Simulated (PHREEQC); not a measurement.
A made-up water analysis in mg/kgw, 25 °C, pH 7.58:

```csv
constituent,mg/kgw
Na,1660
K,27.8
Ca,220
Mg,412
Cl,3820
S(6) as SO4,232
Alkalinity as HCO3,15.2
Br,7.76
Ba,2.75
B,2.74
Si as SiO2,16.1
```

Valence states are taken as typed.

Computed with PHREEQC (Pitzer model, pitzer.dat).

No solid was allowed to form.

Question: What specific conductance, osmotic coefficient, charge-balance error does the model give?

Answer: specific conductance 11500 µS/cm; osmotic coefficient 0.904; charge-balance error 2.1 %.

Question: In which forms is C present?

Answer: HCO3- 95 %, CO2 4.3 %, MgCO3 0.7 %, CO3-2 0.5 % of the C.

The solution is supersaturated, for example in Barite, so a real one may precipitate; this is no full list.
